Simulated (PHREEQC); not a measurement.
KOH is added in steps, without added water, to 1 kg of water holding 15 mmol/kgw H3AsO4, 41 mmol/kgw NaHCO3 and 78 mmol/kgw NaCl, at 25 °C. O2 is buffered at 0.21 atm. CO2 from the air is kept out. Nothing may precipitate in this run.

Base run: PHREEQC, ion-association model, wateq4f.dat. Each further column changes one thing. The table gives AsO4-3 (mol/kgw).

```json
[
 {"KOH added (mol)": "0", "base": "5.74e-8", "NaHCO3 from 0.041 to 0.082 mol/kgw": "2.56e-7", "NaCl from 0.078 to 0.0858 mol/kgw": "5.82e-8", "diluted 10-fold with water": "3.00e-9", "solids may form": "5.74e-8"},
 {"KOH added (mol)": "0.0091", "base": "2.00e-7", "NaHCO3 from 0.041 to 0.082 mol/kgw": "5.68e-7", "NaCl from 0.078 to 0.0858 mol/kgw": "2.02e-7", "diluted 10-fold with water": "…", "solids may form": "2.00e-7"},
 {"KOH added (mol)": "0.01593", "base": "5.31e-7", "NaHCO3 from 0.041 to 0.082 mol/kgw": "1.15e-6", "NaCl from 0.078 to 0.0858 mol/kgw": "5.36e-7", "diluted 10-fold with water": "0.00116", "solids may form": "5.31e-7"},
 {"KOH added (mol)": "0.02502", "base": "2.91e-6", "NaHCO3 from 0.041 to 0.082 mol/kgw": "…", "NaCl from 0.078 to 0.0858 mol/kgw": "2.92e-6", "diluted 10-fold with water": "0.00133", "solids may form": "2.91e-6"},
 {"KOH added (mol)": "0.03413", "base": "8.84e-5", "NaHCO3 from 0.041 to 0.082 mol/kgw": "4.32e-5", "NaCl from 0.078 to 0.0858 mol/kgw": "8.71e-5", "diluted 10-fold with water": "0.00139", "solids may form": "8.84e-5"},
 {"KOH added (mol)": "0.04095", "base": "0.000273", "NaHCO3 from 0.041 to 0.082 mol/kgw": "…", "NaCl from 0.078 to 0.0858 mol/kgw": "0.000268", "diluted 10-fold with water": "0.00141", "solids may form": "0.000273"},
 {"KOH added (mol)": "0.05005", "base": "0.000682", "NaHCO3 from 0.041 to 0.082 mol/kgw": "0.000232", "NaCl from 0.078 to 0.0858 mol/kgw": "0.000671", "diluted 10-fold with water": "…", "solids may form": "0.000682"},
 {"KOH added (mol)": "0.05688", "base": "0.00123", "NaHCO3 from 0.041 to 0.082 mol/kgw": "0.000348", "NaCl from 0.078 to 0.0858 mol/kgw": "0.00121", "diluted 10-fold with water": "0.00145", "solids may form": "0.00123"},
 {"KOH added (mol)": "0.06598", "base": "0.00275", "NaHCO3 from 0.041 to 0.082 mol/kgw": "0.000552", "NaCl from 0.078 to 0.0858 mol/kgw": "0.00272", "diluted 10-fold with water": "0.00145", "solids may form": "0.00275"},
 {"KOH added (mol)": "0.07508", "base": "0.00614", "NaHCO3 from 0.041 to 0.082 mol/kgw": "0.000841", "NaCl from 0.078 to 0.0858 mol/kgw": "0.00611", "diluted 10-fold with water": "0.00146", "solids may form": "0.00614"},
 {"KOH added (mol)": "0.0819", "base": "0.00961", "NaHCO3 from 0.041 to 0.082 mol/kgw": "0.00115", "NaCl from 0.078 to 0.0858 mol/kgw": "0.00960", "diluted 10-fold with water": "0.00147", "solids may form": "0.00961"},
 {"KOH added (mol)": "0.091", "base": "0.0127", "NaHCO3 from 0.041 to 0.082 mol/kgw": "…", "NaCl from 0.078 to 0.0858 mol/kgw": "0.0127", "diluted 10-fold with water": "0.00147", "solids may form": "0.0127"}
]
```

Question: Some entries are withheld; supply them.

Answer: 
- 0.0091, diluted 10-fold with water: 0.000620
- 0.02502, NaHCO3 from 0.041 to 0.082 mol/kgw: 4.39e-6
- 0.04095, NaHCO3 from 0.041 to 0.082 mol/kgw: 0.000112
- 0.05005, diluted 10-fold with water: 0.00143
- 0.091, NaHCO3 from 0.041 to 0.082 mol/kgw: 0.00177

 Solids allowed in the column 'solids may form': Halite, Nahcolite, Natron.
